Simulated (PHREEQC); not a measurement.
PHREEQC input (ion-association model, wateq4f.dat):

```
SOLUTION_SPECIES
  PO4-3 + 3H+ = H3PO4  # constants of phreeqc.dat
    -log_k 21.721
    -delta_h -10.1 kJ
SOLUTION 1
  temp 50
  units mol/kgw
  pH 7 charge
  P 0.0029
  K 0.0029
  F 0.085
  Si 1.4e-06
END
```

Output (species under 1e-10 mol/kgw left out):

```
Initial solution 1.

-----------------------------Solution composition------------------------------

	Elements           Molality       Moles

	F                 8.500e-02   8.500e-02
	K                 2.900e-03   2.900e-03
	P                 2.900e-03   2.900e-03
	Si                1.400e-06   1.400e-06

----------------------------Description of solution----------------------------

                                       pH  =   2.265      Charge balance
                                       pe  =   4.000
                        Activity of water  =   0.998
                 Ionic strength (mol/kgw)  =   8.846e-03
                       Mass of water (kg)  =   1.000e+00
                 Total alkalinity (eq/kg)  =  -8.500e-02
                       Temperature (°C)  =  50.00
                  Electrical balance (eq)  =  -9.604e-17
 Percent error, 100*(Cat-|An|)/(Cat+|An|)  =  -0.00
                               Iterations  =  14
                                  Total H  = 1.111032e+02
                                  Total O  = 5.551782e+01

----------------------------Distribution of species----------------------------

                                               Log       Log       Log    mole V
   Species          Molality    Activity  Molality  Activity     Gamma  cm³/mol

   H+              5.945e-03   5.431e-03    -2.226    -2.265    -0.039      0.00
   H2O             5.551e+01   9.985e-01     1.744    -0.001     0.000     18.23
F             8.500e-02
   HF              6.688e-02   6.702e-02    -1.175    -1.174     0.001     (0)
   F-              5.699e-03   5.134e-03    -2.244    -2.290    -0.045     (0)
   H2F2            4.549e-03   4.558e-03    -2.342    -2.341     0.001     (0)
   HF2-            1.657e-03   1.492e-03    -2.781    -2.826    -0.045     (0)
   SiF6-2          1.400e-06   9.380e-07    -5.854    -6.028    -0.174     (0)
K             2.900e-03
   K+              2.900e-03   2.613e-03    -2.538    -2.583    -0.045     (0)
P             2.900e-03
   H2PO4-          1.486e-03   1.346e-03    -2.828    -2.871    -0.043     (0)
   H3PO4           1.414e-03   1.417e-03    -2.850    -2.849     0.001     (0)
   HPO4-2          2.613e-08   1.751e-08    -7.583    -7.757    -0.174     (0)
Si            1.400e-06
   SiF6-2          1.400e-06   9.380e-07    -5.854    -6.028    -0.174     (0)

------------------------------Saturation indices-------------------------------

  Phase               SI** log IAP   log K(323 K,   1 atm)

  Chalcedony       -9.21    -12.49   -3.28  SiO2
  Cristobalite     -9.21    -12.49   -3.28  SiO2
  H2(g)           -12.53    -15.78   -3.25  H2
  H2O(g)           -0.91     -0.00    0.91  H2O
  O2(g)           -50.35    -53.38   -3.03  O2
  Quartz           -8.85    -12.49   -3.64  SiO2
  Silicagel        -9.72    -12.49   -2.77  SiO2
  SiO2(a)          -9.97    -12.49   -2.52  SiO2

**For a gas, SI = log10(fugacity). Fugacity = pressure * phi / 1 atm.
  For ideal gases, phi = 1.
```

This is a speciation only: nothing precipitates in the calculation. Species that the database lacks are ignored. wateq4f.dat counts part of the HF as a dimer, H2F2, which phreeqc.dat doesn't know; its constant is uncertain. H3PO4, which wateq4f.dat lacks, is added to it with the constant of phreeqc.dat. At this temperature some constants are extrapolated from 25 °C, and those without enthalpy data are left unchanged. SiF6-2 is the database's only silicon fluoride. Rows of some solids may be left out of the saturation table. The pe isn't typed and stays at its default of 4, so the indices of metals, sulfur and redox gases mean little. Solids whose constants lack an enthalpy keep their 25 °C log K in the table.
